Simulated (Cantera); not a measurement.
Reactions in the system C-O-Ti

Standard-state values (1 bar) from the NASA 1993 polynomials, evaluated with Cantera. Values are per mole of reaction as written; species without (g) are pure solids or liquids, kept so even where they would boil at 1 bar. TiC: taken at fixed stoichiometry.

6 TiC + 5 CO₂(g) → 11 C + 2 Ti₃O₅

| T (K) | ΔH° (kJ) | ΔS° (J/K) | ΔG° (kJ) | log10 K | condensed phases |
|---|---|---|---|---|---|
| 300 | -1846.2 | -892.3 | -1578.5 | 274.84 | TiC(s), C(graphite), Ti₃O₅(s) |
| 825 | -1797.0 | -791.9 | -1143.6 | 72.41 | TiC(s), C(graphite), Ti₃O₅(s) |
| 1025 | -1782.7 | -776.6 | -986.8 | 50.28 | TiC(s), C(graphite), Ti₃O₅(s) |
| 1225 | -1765.3 | -761.1 | -833.0 | 35.52 | TiC(s), C(graphite), Ti₃O₅(s) |
| 1425 | -1745.1 | -745.8 | -682.3 | 25.01 | TiC(s), C(graphite), Ti₃O₅(s) |
| 1625 | -1722.5 | -731.0 | -534.6 | 17.19 | TiC(s), C(graphite), Ti₃O₅(s) |
| 1825 | -1697.7 | -716.6 | -389.9 | 11.16 | TiC(s), C(graphite), Ti₃O₅(s) |
| 2025 | -1670.8 | -702.6 | -248.0 | 6.40 | TiC(s), C(graphite), Ti₃O₅(s) |
| 2225 | -1298.4 | -521.5 | -138.1 | 3.24 | TiC(s), C(graphite), Ti₃O₅(l) |
| 2425 | -1271.0 | -509.7 | -35.1 | 0.76 | TiC(s), C(graphite), Ti₃O₅(l) |
| 2625 | -1245.9 | -499.7 | 65.9 | -1.31 | TiC(s), C(graphite), Ti₃O₅(l) |
| 2825 | -1223.1 | -491.3 | 164.9 | -3.05 | TiC(s), C(graphite), Ti₃O₅(l) |

Ti₂O₃ → 2 Ti + O₃(g)

| T (K) | ΔH° (kJ) | ΔS° (J/K) | ΔG° (kJ) | log10 K | condensed phases |
|---|---|---|---|---|---|
| 300 | 1662.6 | 222.9 | 1595.8 | -277.84 | Ti₂O₃(s), Ti(α) |
| 825 | 1647.9 | 196.1 | 1486.2 | -94.10 | Ti₂O₃(s), Ti(α) |
| 1025 | 1642.6 | 190.3 | 1447.6 | -73.77 | Ti₂O₃(s), Ti(α) |
| 1225 | 1645.9 | 193.0 | 1409.4 | -60.10 | Ti₂O₃(s), Ti(β) |
| 1425 | 1639.5 | 188.2 | 1371.3 | -50.27 | Ti₂O₃(s), Ti(β) |
| 1625 | 1634.4 | 184.8 | 1334.0 | -42.88 | Ti₂O₃(s), Ti(β) |
| 1825 | 1631.2 | 182.9 | 1297.3 | -37.13 | Ti₂O₃(s), Ti(β) |
| 2025 | 1660.1 | 197.8 | 1259.5 | -32.49 | Ti₂O₃(s), Ti(l) |
| 2225 | 1557.4 | 149.3 | 1225.3 | -28.77 | Ti₂O₃(l), Ti(l) |
| 2425 | 1560.0 | 150.4 | 1195.4 | -25.75 | Ti₂O₃(l), Ti(l) |
| 2625 | 1563.5 | 151.8 | 1165.2 | -23.18 | Ti₂O₃(l), Ti(l) |
| 2825 | 1567.9 | 153.4 | 1134.7 | -20.98 | Ti₂O₃(l), Ti(l) |
